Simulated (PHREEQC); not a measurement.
Solution (25 °C): 0.012 mol KHCO3, 0.00033 mol Na2SO4 and 0.22 mol NaCl per kg of water. Closed to the air; pH follows from the charge balance.

Equilibrium calculation in PHREEQC: ion-association model, wateq4f.dat.

### Question
Give the saturation index SI = log(IAP/K) of Halite (NaCl), Natron (Na2CO3:10H2O), before anything precipitates. Which could form?

### Answer
Halite -3.19; Natron -4.84. All of them are undersaturated. (pH 7.89.)
